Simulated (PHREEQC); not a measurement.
**Brine: an equilibrium model**

A solution holds 3.1 mol/kgw NaBr, 0.88 mol/kgw CaCl2 and 2.4e-05 mol/kgw H4SiO4, at 20 °C. Closed to the air; pH follows from the charge balance.

All values are PHREEQC results (Pitzer model, pitzer.dat), not measurements.

Q: Give the saturation index SI = log(IAP/K) of SiO2(a) (SiO2), Halite (NaCl), before anything precipitates. Which could form?

A: SiO2(a) -1.38; Halite -0.82. All of them are undersaturated. (pH 6.12.)

In brines, pH and single-ion activities rest on the MacInnes convention.
